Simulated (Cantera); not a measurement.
Source: NASA polynomial tables (part measured, part estimated), evaluated in Cantera. Values are per mole of reaction as written; species without (g) are pure solids or liquids, kept so even where they would boil at 1 bar.

TiCl2 + 3 TiO2 = TiOCl2(g) + Ti3O5

| T (K) | ΔH° (kJ) | ΔS° (J/K) | ΔG° (kJ) | log10 K |
|---|---|---|---|---|
| 575 | 355.5 | 235.6 | 220.0 | -19.99 |
| 650 | 354.0 | 233.2 | 202.5 | -16.27 |
| 725 | ? | ? | ? | ? |
| 800 | 350.8 | 228.8 | 167.8 | -10.96 |
| 875 | ? | ? | ? | ? |
| 950 | ? | ? | ? | ? |
| 1025 | ? | ? | ? | ? |
| 1100 | 344.8 | 222.4 | 100.2 | -4.76 |
| 1175 | 343.5 | 221.2 | 83.6 | -3.72 |
| 1250 | 342.3 | 220.2 | 67.0 | -2.80 |

### Question
Fill in the missing entries.

### Answer

- 725, ΔH° (kJ): 352.4
- 725, ΔS° (J/K): 230.9
- 725, ΔG° (kJ): 185.1
- 725, log10 K: -13.33
- 875, ΔH° (kJ): 349.3
- 875, ΔS° (J/K): 226.9
- 875, ΔG° (kJ): 150.7
- 875, log10 K: -9.00
- 950, ΔH° (kJ): 347.7
- 950, ΔS° (J/K): 225.2
- 950, ΔG° (kJ): 133.8
- 950, log10 K: -7.36
- 1025, ΔH° (kJ): 346.2
- 1025, ΔS° (J/K): 223.7
- 1025, ΔG° (kJ): 116.9
- 1025, log10 K: -5.96
